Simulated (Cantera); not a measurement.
Charge: 1 mol CF4, 0.044 mol H2, at 1475 K and 443 Torr.

Equilibrium computed with Cantera from the NASA thermochemical tables; the gas is ideal and each condensed phase is pure. Candidate condensed phases: C, C6H6, C7H8, C8H18; 95 gas species. Gases not in the tables: C2F6 and larger saturated fluorocarbons. Equilibrium is a limit: real reactors are often held back by kinetics, nucleation or transport.

Base state: CF4 0.917, HF 0.0825, CF2 3.65e-5, CF3 2.46e-5 (mole fractions); condensed: C(graphite).

Question: What changes in the equilibrium state with this change: H2 from 0.044 to 3.4 mol?

Answer: 
```csv
species,before,after
HF,0.0825,0.741
H2,<1e-9,0.259
CH4,<1e-9,0.000115
CF4,0.917,<1e-9
CF2,3.65e-5,<1e-9
CF3,2.46e-5,<1e-9
"C(graphite), mol",0.0220,0.999
```

Question: What changes in the equilibrium state with this change: temperature from 1475 K to 3123.15 K?

Answer: 
| species | before | after |
|---|---|---|
| F | 1.86e-6 | 0.640 |
| CF2 | 3.65e-5 | 0.280 |
| CF | <1e-9 | 0.0325 |
| CF4 | 0.917 | 0.00869 |
| HF | 0.0825 | 0.0291 |
| C | <1e-9 | 9.10e-5 |
| C3 | <1e-9 | 7.57e-5 |
| C2F2 | <1e-9 | 7.57e-5 |
| H | <1e-9 | 3.05e-5 |
| C(graphite), mol | 0.0220 | 0 |

Question: What changes in the equilibrium state with this change: CF4 replaced by CH2F2?

Answer: 
```tsv
species	before	after
HF	0.0825	0.978
H2	<1e-9	0.0215
CF4	0.917	<1e-9
CF2	3.65e-5	<1e-9
CF3	2.46e-5	<1e-9
C(graphite), mol	0.0220	1.000
```
